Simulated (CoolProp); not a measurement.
The fluid at 442.85 K and 0.162 MPa is throttled through a valve to 0.0955 MPa with no heat exchange. The same conditions are run with several fluids, on thermodynamics alone (safety and materials aside).

Computed with CoolProp (reference Helmholtz-energy equation of state of each fluid (n-perfluorobutane: Gao 2022; R115: Lemmon 2016; CHF3 (R23): Penoncello 2003; R124: de Vries 1995; R142b: Lemmon 2006)).

```csv
fluid,temperature change (K),final density (kg/m³)
n-perfluorobutane,-0.3,(withheld)
R115,-0.3,4.03
CHF3 (R23),-0.3,(withheld)
R124,-0.4,(withheld)
R142b,-0.5,2.63
```

Question: Complete the blanks.

Answer: 
- n-perfluorobutane, final density (kg/m³): 6.23
- CHF3 (R23), final density (kg/m³): 1.82
- R124, final density (kg/m³): 3.57
